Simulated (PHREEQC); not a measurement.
PHREEQC input (ion-association model, phreeqc.dat):

```
SOLUTION 1
  temp 85
  units mol/kgw
  pH 7 charge
  F 0.02558
  N(-3) 0.00029
  Cl 0.195
END
```

Output (species under 1e-12 mol/kgw left out):

```
Initial solution 1.

-----------------------------Solution composition------------------------------

	Elements           Molality       Moles

	Cl                1.950e-01   1.950e-01
	F                 2.558e-02   2.558e-02
	N(-3)             2.900e-04   2.900e-04

----------------------------Description of solution----------------------------

                                       pH  =   0.819      Charge balance
                                       pe  =   4.000
    Specific Conductance (µS/cm,  85°C)  = 170339
                        Density (g/cm³)  =   0.97239
                               Volume (L)  =   1.03624
                        Activity of water  =   0.993
                 Ionic strength (mol/kgw)  =   1.951e-01
                       Mass of water (kg)  =   1.000e+00
                 Total alkalinity (eq/kg)  =  -2.203e-01
                       Temperature (°C)  =  85.00
                  Electrical balance (eq)  =  -2.458e-13
 Percent error, 100*(Cat-|An|)/(Cat+|An|)  =  -0.00
                               Iterations  =   9
                                  Total H  = 1.112339e+02
                                  Total O  = 5.550622e+01

----------------------------Distribution of species----------------------------

                                               Log       Log       Log    mole V
   Species          Molality    Activity  Molality  Activity     Gamma  cm³/mol

   H+              1.948e-01   1.516e-01    -0.710    -0.819    -0.109      0.00
   OH-             3.084e-12   2.097e-12   -11.511   -11.678    -0.167     -4.01
   H2O             5.551e+01   9.929e-01     1.744    -0.003     0.000     18.60
Cl            1.950e-01
   Cl-             1.950e-01   1.343e-01    -0.710    -0.872    -0.162     17.77
F             2.558e-02
   HF              2.552e-02   2.669e-02    -1.593    -1.574     0.020     13.97
   F-              5.240e-05   3.563e-05    -4.281    -4.448    -0.167     -2.28
   HF2-            5.578e-06   4.011e-06    -5.253    -5.397    -0.143     22.81
N(-3)         2.900e-04
   NH4+            2.900e-04   1.891e-04    -3.538    -3.723    -0.186     18.22
   NH3             2.249e-11   2.352e-11   -10.648   -10.628     0.020     24.17

------------------------------Saturation indices-------------------------------

  Phase               SI** log IAP   log K(358 K,   1 atm)

  H2(g)            -9.88    -13.00   -3.12  H2
  H2O(g)           -0.25     -0.00    0.25  H2O
  NH3(g)          -11.42    -10.63    0.79  NH3
  O2(g)           -47.15    -50.26   -3.11  O2

**For a gas, SI = log10(fugacity). Fugacity = pressure * phi / 1 atm.
  For ideal gases, phi = 1.
```

Precipitation was switched off in this run. Species that the database lacks are ignored. Constants without temperature data keep their 25 °C values here. Rows of some solids may be left out of the saturation table. The pe isn't typed and stays at its default of 4, so the indices of metals, sulfur and redox gases mean little. Solids whose constants lack an enthalpy keep their 25 °C log K in the table.
